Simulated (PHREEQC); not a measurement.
0.033 g of hydrous ferric oxide (600 m²/g; 0.2 weak and 0.005 strong sites per Fe, Dzombak-Morel constants, diffuse double layer) in 1 kg of water with 0.005 mol/kgw of an inert sodium salt and 0.0021 mmol/kgw MnCl2 and 0.00042 mmol/kgw CdCl2, at 25 °C; the pH is set by adding NaOH or the inert anion's acid. No oxygen is let in. The system is closed to CO2. No solid was allowed to form.

Computed with PHREEQC (ion-association model, wateq4f.dat).

```tsv
pH	Mn sorbed (%)	Cd sorbed (%)	surface charge σ (C/m²)	surface potential ψ (mV)
3	0.0	0.0	0.302	215
4	0.0	0.0	0.182	194
4.5	0.0	0.0	0.131	177
5.5	0.1	0.5	0.060	137
6	0.5	3.5	0.038	114
7	19.9	64.0	0.013	63
8	80.4	96.4	0.001	9
8.5	96.5	99.4	-0.003	-18
9.5	100.0	100.0	-0.016	-73
10	100.0	100.0	-0.028	-99
11	100.0	100.0	-0.076	-145
```

The oxide is taken as insoluble; below pH 4 it would dissolve.
